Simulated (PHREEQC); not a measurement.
PHREEQC input (ion-association model, phreeqc.dat):

```
SOLUTION 1
  temp 10
  units mol/kgw
  pH 7 charge
  S(6) 0.2841
  Al 0.0034
  Mg 0.029
END
```

Output (species under 1e-10 mol/kgw left out):

```
Initial solution 1.

-----------------------------Solution composition------------------------------

	Elements           Molality       Moles

	Al                3.400e-03   3.400e-03
	Mg                2.900e-02   2.900e-02
	S(6)              2.841e-01   2.841e-01

----------------------------Description of solution----------------------------

                                       pH  =   0.670      Charge balance
                                       pe  =   4.000
    Specific Conductance (µS/cm,  10°C)  = 57733
                        Density (g/cm³)  =   1.01899
                               Volume (L)  =   1.00942
                        Activity of water  =   0.990
                 Ionic strength (mol/kgw)  =   3.853e-01
                       Mass of water (kg)  =   1.000e+00
                 Total alkalinity (eq/kg)  =  -5.000e-01
                       Temperature (°C)  =  10.00
                  Electrical balance (eq)  =   4.107e-12
 Percent error, 100*(Cat-|An|)/(Cat+|An|)  =   0.00
                               Iterations  =  12
                                  Total H  = 1.115124e+02
                                  Total O  = 5.664262e+01

----------------------------Distribution of species----------------------------

                                               Log       Log       Log    mole V
   Species          Molality    Activity  Molality  Activity     Gamma  cm³/mol

   H+              2.749e-01   2.137e-01    -0.561    -0.670    -0.110      0.00
   H2O             5.551e+01   9.902e-01     1.744    -0.004     0.000     18.02
Al            3.400e-03
   AlSO4+          2.129e-03   1.467e-03    -2.672    -2.834    -0.162     (0)
   Al(SO4)2-       6.770e-04   4.666e-04    -3.169    -3.331    -0.162     (0)
   Al+3            5.088e-04   5.259e-05    -3.293    -4.279    -0.986    -39.70
   AlHSO4+2        8.560e-05   2.512e-05    -4.068    -4.600    -0.533     (0)
   AlOH+2          3.442e-09   8.835e-10    -8.463    -9.054    -0.591    -26.33
Mg            2.900e-02
   Mg+2            1.959e-02   6.085e-03    -1.708    -2.216    -0.508    -20.23
   MgSO4           9.407e-03   1.028e-02    -2.027    -1.988     0.039      5.12
S(6)          2.841e-01
   HSO4-           2.250e-01   1.656e-01    -0.648    -0.781    -0.133     39.37
   SO4-2           4.614e-02   1.082e-02    -1.336    -1.966    -0.630     13.67
   MgSO4           9.407e-03   1.028e-02    -2.027    -1.988     0.039      5.12
   AlSO4+          2.129e-03   1.467e-03    -2.672    -2.834    -0.162     (0)
   Al(SO4)2-       6.770e-04   4.666e-04    -3.169    -3.331    -0.162     (0)
   AlHSO4+2        8.560e-05   2.512e-05    -4.068    -4.600    -0.533     (0)

------------------------------Saturation indices-------------------------------

  Phase               SI** log IAP   log K(283 K,   1 atm)

  Al(OH)3(a)      -14.11     -2.28   11.83  Al(OH)3
  Gibbsite        -11.28     -2.28    9.00  Al(OH)3
  H2(g)            -9.37    -12.42   -3.05  H2
  H2O(g)           -1.91     -0.00    1.91  H2O
  O2(g)           -69.88    -72.64   -2.77  O2

**For a gas, SI = log10(fugacity). Fugacity = pressure * phi / 1 atm.
  For ideal gases, phi = 1.
```

This is a speciation only: nothing precipitates in the calculation. Constants without temperature data keep their 25 °C values here. Rows of some solids may be left out of the saturation table. The pe isn't typed and stays at its default of 4, so the indices of metals, sulfur and redox gases mean little. Solids whose constants lack an enthalpy keep their 25 °C log K in the table.
